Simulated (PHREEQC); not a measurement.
PHREEQC input (Pitzer model, pitzer.dat):

```
SOLUTION 1
  temp 25
  units mol/kgw
  pH 7 charge
  Cl 1.08
  Sr 0.54
END
```

Output (species under 1e-12 mol/kgw left out):

```
Initial solution 1.

-----------------------------Solution composition------------------------------

	Elements           Molality       Moles

	Cl                1.080e+00   1.080e+00
	Sr                5.400e-01   5.400e-01

----------------------------Description of solution----------------------------

                                       pH  =   6.734      Charge balance
                                       pe  =   4.000
    Specific Conductance (µS/cm,  25°C)  = 66884
                        Density (g/cm³)  =   1.06948
                               Volume (L)  =   1.01508
                        Activity of water  =   0.974
                 Ionic strength (mol/kgw)  =   1.620e+00
                       Mass of water (kg)  =   1.000e+00
                 Total alkalinity (eq/kg)  =   8.398e-15
                       Temperature (°C)  =  25.00
                  Electrical balance (eq)  =   1.240e-10
 Percent error, 100*(Cat-|An|)/(Cat+|An|)  =   0.00
                               Iterations  =   5
                         Gamma iterations  =   3
                      Osmotic coefficient  =   0.90491
                         Density of water  =   0.99704
                                  Total H  = 1.110124e+02
                                  Total O  = 5.550622e+01

----------------------------Distribution of species----------------------------

                                                    MacInnes  MacInnes
                                MacInnes       Log       Log       Log    mole V
   Species          Molality    Activity  Molality  Activity     Gamma  cm³/mol

   OH-             2.084e-07   5.345e-08    -6.681    -7.272    -0.591     -1.17
   H+              2.084e-07   1.844e-07    -6.681    -6.734    -0.053      0.00
   H2O             5.551e+01   9.739e-01     1.744    -0.011     0.000     18.07
Cl            1.080e+00
   Cl-             1.080e+00   6.271e-01     0.033    -0.203    -0.236     19.18
Sr            5.400e-01
   Sr+2            5.400e-01   1.320e-01    -0.268    -0.880    -0.612    -15.92

------------------------------Saturation indices-------------------------------

  Phase               SI** log IAP   log K(298 K,   1 atm)

  H2O(g)           -1.51     -0.01    1.50  H2O

**For a gas, SI = log10(fugacity). Fugacity = pressure * phi / 1 atm.
  For ideal gases, phi = 1.
```

Precipitation was switched off in this run. Rows of some solids may be left out of the saturation table. The pe isn't typed and stays at its default of 4, so the indices of metals, sulfur and redox gases mean little.
